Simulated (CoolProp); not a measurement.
CF3OCH3 (HFE-143m) along the isobar 7.2 MPa: Z from the reference equation and from simpler models built on Tc = 377.9 K, pc = 3.645 MPa, ω = 0.289; each cubic takes its own stable root.

Computed with CoolProp (reference Helmholtz-energy equation of state, Akasaka 2012).

```tsv
T (K)	phase	reference
344.5	liquid	0.2579
351.3	liquid	0.2599
358.2	liquid	0.2628
365.1	liquid	0.2668
371.9	liquid	0.2720
378.8	supercritical	0.2789
385.7	supercritical	0.2882
392.5	supercritical	0.3006
399.4	supercritical	0.3181
406.3	supercritical	0.3426
413.1	supercritical	0.3751
420	supercritical	0.4147
```

**Question.** How far does each simpler model (van der Waals, Redlich-Kwong, Soave-Redlich-Kwong, Peng-Robinson) lie from the reference over these 12 states: mean and median of the absolute difference, and the worst?

**Answer.** 
- van der Waals: mean 45.4 %, median 50.7 %, worst +63.3 % at 344.5 K and 7.2 MPa
- Redlich-Kwong: mean 20.9 %, median 24.0 %, worst +24.8 % at 365.1 K and 7.2 MPa
- Soave-Redlich-Kwong: mean 23.6 %, median 23.7 %, worst +26.4 % at 399.4 K and 7.2 MPa
- Peng-Robinson: mean 12.0 %, median 12.5 %, worst +15.8 % at 406.3 K and 7.2 MPa
